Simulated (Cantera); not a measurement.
A closed system holds: 1 mol FeS, 0.68 mol SO2, a varied amount of N2, at 1 atm.

Method: chemical equilibrium by Gibbs-energy minimisation in Cantera with the NASA 1993 tables (ideal gas, pure condensed phases). Candidate condensed phases: Fe, FeO, FeS, FeSO4, FeS2, Fe2O3, Fe2(SO4)3, Fe3O4, S; 19 gas species. Metal and sulfide melt together well below either melting point, which pure phases cannot show. Mutual solubility and eutectic melting of coexisting phases are not modelled. The tables' stoichiometric FeO is somewhat more stable than real wüstite, so its field is too wide. FeO, FeS: taken at fixed stoichiometry. Kinetics and transport are ignored.

Stable condensed phases, one row left out:

```
T in °C \ n(N2) in mol
         0.55  2.6  4.7  6.7  8.8   11   13
   1150     A    A    A    A    A    A    A
   1125     B    A    A    A    A    A    A
   1100     B    B    A    A    A    A    A
   1075     B    B    B    A    A    A    A
   1025     B    B    B    B    B    B    B
   1000     B    B    B    B    B    B    B
    975     B    B    B    B    B    B    B
    950     B    B    B    B    B    B    B
    925     B    B    B    B    B    B    B
    900     B    B    B    B    B    B    B
    875     B    B    B    B    B    B    B
```

A: FeO + FeS; B: FeS + Fe3O4.

Q: Give the row for 1050 °C.

A: 0.55: FeS + Fe3O4; 2.6: FeS + Fe3O4; 4.7: FeS + Fe3O4; 6.7: FeS + Fe3O4; 8.8: FeS + Fe3O4; 11: FeS + Fe3O4; 13: FeO + FeS.
